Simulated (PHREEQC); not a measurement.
Predominance of Cd at 25 °C: total Cd 6e-05 mol/kgw, S(6) 0.00036, in an inert sodium salt; pH is set by adding NaOH or an inert acid, and the ionic strength runs from 0.10 to 0.25 mol/kgw over the map. No CO2 enters from the air. The second axis is pe, inside the stability field of water, with full redox equilibrium. Solids allowed: Cd(OH)2, Greenockite, CdMetal. Others were left out.  Each point names the form that holds most of the Cd.

All values are PHREEQC results (ion-association model, wateq4f.dat), not measurements.

Question: Which form predominates at each of these points? (1) pH 8, pe 6 (Eh 0.35 V); (2) pH 13, pe 1 (Eh 0.06 V); (3) pH 6, pe 9 (Eh 0.53 V); (4) pH 13, pe 0 (Eh 0.00 V); (5) pH 3, pe 1 (Eh 0.06 V).

Answer: (1) Cd+2; (2) Cd(OH)2 (solid); (3) Cd+2; (4) Cd(OH)2 (solid); (5) Greenockite (solid).

Phases and species missing from the database can't appear, and slow reactions may keep a real system off this map.
